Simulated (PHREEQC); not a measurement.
# Arsenic or selenium liquor

A solution holds 4.4 mmol/kgw NaAsO2, 0.063 mmol/kgw NH3 and 18 mmol/kgw CaCl2, at 35 °C. Closed to the air; pH follows from the charge balance.

Equilibrium calculation in PHREEQC: ion-association model, wateq4f.dat.

Precipitation was switched off in this run.

### Question
Estimate the pH.

### Answer
pH 10.04.

### Question
In which forms is N present?

### Answer
NH3 91 %, NH4+ 9.1 % of the N.
